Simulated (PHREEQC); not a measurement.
2.2 mol of Pyrite (FeS2) reacts with 1 kg of water holding 0.16 mmol/kgw MgCl2 at 25 °C by the database's rate law, with log area 1 (m² per mol), exponents 0.67, 0.5 (O2) and -0.11 (H+). O2 is buffered at 0.21 atm. CO2 from the air is kept out. Precipitation was switched off in this run.

All values are PHREEQC results (ion-association model, phreeqc.dat), not measurements.

```csv
time (s),pH,dissolved Fe (mol/kgw),dissolved S (mol/kgw)
6250,3.94,4.35e-5,8.69e-5
12500,[?],8.15e-5,0.000163
18750,3.57,0.000118,0.000235
25000,[?],0.000153,0.000306
31250,[?],0.000188,0.000375
37500,3.35,0.000222,0.000443
43750,[?],0.000255,0.000510
50000,3.27,0.000288,0.000577
56250,[?],0.000321,0.000642
62500,3.20,0.000354,0.000708
68750,3.18,0.000386,0.000772
75000,[?],0.000418,0.000837
81250,[?],0.000450,0.000901
87500,3.11,0.000482,0.000964
93750,3.09,0.000514,0.00103
100000,3.08,0.000545,0.00109
```

### Question
What belongs in the gaps?

### Answer

- 12500, pH: 3.70
- 25000, pH: 3.47
- 31250, pH: 3.41
- 43750, pH: 3.30
- 56250, pH: 3.23
- 75000, pH: 3.15
- 81250, pH: 3.13

Along this series the solution becomes supersaturated in solids that the run did not let form, among them Hematite.
